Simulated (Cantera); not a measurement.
Charge: 1 mol MgO, 15 mol Cl2, 5.4 mol O2.

These are equilibrium values from Cantera (NASA tables, ideal gas, pure condensed phases), not measurements of a reactor. Candidate condensed phases: Mg, MgCl2, MgO; 11 gas species. Equilibrium is a limit: real reactors are often held back by kinetics, nucleation or transport.

Task: What condenses at these points (T in °C, P in Pa): (400, 100000); (550, 3.6); (450, 7700); (600, 600); (800, 3.6); (750, 46)?

Result: 
```csv
T (°C),P in Pa,condensed phases,Mg condensed (%)
400,100000,MgCl2,100.0
550,3.6,MgO,99.9
450,7700,MgO,100.0
600,600,MgO,99.9
800,3.6,gas only,0.0
750,46,MgO,87.3
```
